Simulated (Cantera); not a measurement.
Feed: 1 mol Si, 2.7 mol Br2, 0.33 mol H2, at 2.70 Pa.

These are equilibrium values from Cantera (NASA tables, ideal gas, pure condensed phases), not measurements of a reactor. Candidate condensed phases: Br2, Si; 19 gas species. Kinetics and transport are ignored. All values below are at 848 K.

Base state: SiBr4 0.480, HBr 0.317, Br2 0.151, Br 0.0521 (mole fractions); condensed: gas only.

Question: What changes in the equilibrium state with this change: pressure from 2.70 Pa to 0.310 bar?

Answer: 
| species | before | after |
|---|---|---|
| SiBr4 | 0.480 | 0.492 |
| HBr | 0.317 | 0.325 |
| Br2 | 0.151 | 0.182 |
| Br | 0.0521 | 0.000533 |
